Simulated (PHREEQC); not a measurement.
TMAH is added in steps, without added water, to 1 kg of water holding 0.056 mol/kgw NH4HF2, 0.021 mol/kgw (NH4)2SiF6, 0.00035 mol/kgw HBF4 and 0.051 mol/kgw HCl, at 61 °C. Oxygen alone is held at its pressure in air (log pO2 = -0.68). No CO2 enters from the air. Solids allowed: SiO2(a). Others were left out.

Base run: PHREEQC, ion-association model, phreeqc.dat. Each further column changes one thing. The table gives BF4- (mol/kgw).

```json
[
 {"TMAH added (mol)": "0", "base": "0.000347", "HBF4 from 0.00035 to 0.000315 mol/kgw": "0.000312", "HCl replaced by (CH3)4NCl at the same molality": "0.000344", "no solid may form": "0.000347"},
 {"TMAH added (mol)": "0.0375", "base": "0.000345", "HBF4 from 0.00035 to 0.000315 mol/kgw": "0.000311", "HCl replaced by (CH3)4NCl at the same molality": "0.000326", "no solid may form": "0.000345"},
 {"TMAH added (mol)": "0.0875", "base": "0.000327", "HBF4 from 0.00035 to 0.000315 mol/kgw": "0.000294", "HCl replaced by (CH3)4NCl at the same molality": "1.47e-5", "no solid may form": "0.000327"},
 {"TMAH added (mol)": "0.125", "base": "1.85e-5", "HBF4 from 0.00035 to 0.000315 mol/kgw": "1.66e-5", "HCl replaced by (CH3)4NCl at the same molality": "5.76e-6", "no solid may form": "1.59e-5"},
 {"TMAH added (mol)": "0.175", "base": "6.00e-6", "HBF4 from 0.00035 to 0.000315 mol/kgw": "5.38e-6", "HCl replaced by (CH3)4NCl at the same molality": "7.85e-12", "no solid may form": "2.29e-6"},
 {"TMAH added (mol)": "0.2125", "base": "6.89e-11", "HBF4 from 0.00035 to 0.000315 mol/kgw": "6.03e-11", "HCl replaced by (CH3)4NCl at the same molality": "4.56e-14", "no solid may form": "8.07e-11"},
 {"TMAH added (mol)": "0.2625", "base": "5.32e-14", "HBF4 from 0.00035 to 0.000315 mol/kgw": "4.66e-14", "HCl replaced by (CH3)4NCl at the same molality": "0", "no solid may form": "1.04e-13"},
 {"TMAH added (mol)": "0.3", "base": "0", "HBF4 from 0.00035 to 0.000315 mol/kgw": "0", "HCl replaced by (CH3)4NCl at the same molality": "0", "no solid may form": "0"}
]
```

(CH3)4N+ isn't in the database: it is added as a free cation with an ion size of 4 Å. At this temperature some constants are extrapolated from 25 °C, and those without enthalpy data are left unchanged. SiF6-2 is the database's only silicon fluoride. Real BF4- forms and hydrolyses slowly; the run takes it at equilibrium. In at least one series the solution becomes supersaturated in solids that the run did not let form, among them SiO2(a).
